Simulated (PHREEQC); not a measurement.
Model water analysis in mg/L, 20 °C, pH 2.74, pe 11:

```csv
constituent,mg/L
Na,63.2
K,11.9
Ca,70.4
Mg,20.5
Cl,67.1
S(6) as SO4,507
Zn,0.306
Sr,6.93
Mn(2),1.24
Pb,2.28
Fe(3),11.8
Cu(2),5.38
```

Valence states are taken as typed.

All values are PHREEQC results (ion-association model, phreeqc.dat), not measurements.

Each row changes one thing in this solution. This is a speciation only: nothing precipitates in the calculation.

```tsv
case	ionic strength (mol/kgw)	SO4-2 (mol/kgw)	Ca+2 (mol/kgw)	Mg+2 (mol/kgw)	HSO4- (mol/kgw)	CaSO4 (mol/kgw)	SI of Anglesite (PbSO4)	SI of Celestite (SrSO4)
as made	0.0163	0.00402	0.00139	0.000643	0.000442	0.000358	-0.25	-0.40
all concentrations times 3 at the same typed pH	0.0432	?	0.00362	0.00163	?	0.00164	?	?
Sr from 6.93 to 3.46 mg/L	0.0163	0.00402	0.00139	0.000643	0.000443	?	-0.25	-0.70
```

Fill in the missing entries.


- all concentrations times 3 at the same typed pH, SO4-2 (mol/kgw): 0.0112
- all concentrations times 3 at the same typed pH, HSO4- (mol/kgw): 0.00104
- all concentrations times 3 at the same typed pH, SI of Anglesite (PbSO4): +0.33
- all concentrations times 3 at the same typed pH, SI of Celestite (SrSO4): +0.26
- Sr from 6.93 to 3.46 mg/L, CaSO4 (mol/kgw): 0.000359

Some of these states are supersaturated (in Jarosite-K, Hematite (slow to form), Anglesite, for instance).
